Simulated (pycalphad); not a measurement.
An equivalent pycalphad script:

```python
from pycalphad import Database, equilibrium, calculate, variables as v
import numpy as np
db = Database('COST507.tdb')
comps = ['TI', 'SI', 'MN', 'VA']
phases = ['ALPHA_TIMN', 'BCC_A2', 'BETA_TIMN', 'CBCC_A12', 'CUB_A13', 'DIAMOND_A4', 'FCC_A1', 'HCP_A3', 'LAVES_C14', 'LIQUID', 'MN11SI19', 'MN3SI', 'MN3TI', 'MN4TI', 'MN5SI3', 'MN6SI', 'MN9SI2', 'MNSI', 'SI2TI', 'SI3TI5', 'SI4TI5', 'SITI', 'SITI3']
eq = equilibrium(db, comps, phases, {v.X('SI'): 0.0087, v.X('MN'): 0.0457, v.T: np.arange(2600, 499, -100), v.P: 101325, v.N: 1}, output=['HM', 'SM'])
```

All values are pycalphad results on the COST 507 light-alloy database (1999) (1 atm), not direct measurements. No gas phase is included, though pure Mn would boil below 2327 °C. The database dates from 1999; later assessments differ in places, in temperatures and in the compounds included. The system is extrapolated from its subsystems; higher-order compounds may be missing. Phase fractions are per mole of atoms. Kinetics are ignored, which matters at the lower temperatures.

Results at three of the temperatures:

```
T = 2400.00 K, P = 101325 Pa, N = 1 mol of atoms
G = -173667 J/mol, H = 88703 J/mol, S = 109.32 J/(mol K)  (SER reference)
chemical potentials (J/mol): Ti -168679, Si -389831, Mn -235718
phase             fraction      x(Ti)      x(Si)      x(Mn)
LIQUID              1.0000     0.9456     0.0087     0.0457
```

```
T = 1100.00 K, P = 101325 Pa, N = 1 mol of atoms
G = -54783 J/mol, H = 26061 J/mol, S = 73.49 J/(mol K)  (SER reference)
chemical potentials (J/mol): Ti -51779, Si -233846, Mn -82842
phase             fraction      x(Ti)      x(Si)      x(Mn)
BCC_A2              1.0000     0.9456     0.0087     0.0457
```

```
T = 500.00 K, P = 101325 Pa, N = 1 mol of atoms
G = -19177 J/mol, H = 3152 J/mol, S = 44.66 J/(mol K)  (SER reference)
chemical potentials (J/mol): Ti -16852, Si -208986, Mn -31143
phase             fraction      x(Ti)      x(Si)      x(Mn)
HCP_A3              0.8821     0.9976     0.0023    0.00011
ALPHA_TIMN          0.0912     0.5000       none     0.5000
SITI3               0.0267     0.7500     0.2500       none
```

Changes of the phase set, refined by bisection:

```tsv
T (°C)	phases above	phases below
1593.4	LIQUID	BCC_A2 + LIQUID
1452.4	BCC_A2 + LIQUID	BCC_A2
774.4	BCC_A2	BCC_A2 + HCP_A3
762.9	BCC_A2 + HCP_A3	BCC_A2 + HCP_A3 + SITI3
554.0	BCC_A2 + HCP_A3 + SITI3	ALPHA_TIMN + HCP_A3 + SITI3
```

Database names, with the compositions (at.%) that they take in these runs: SITI3: Ti 75 Si 25; ALPHA_TIMN: Ti 50 Mn 50. BCC_A2 is bcc; HCP_A3 is hcp. An entry "none" or "no" means that the model of the phase leaves that element out.
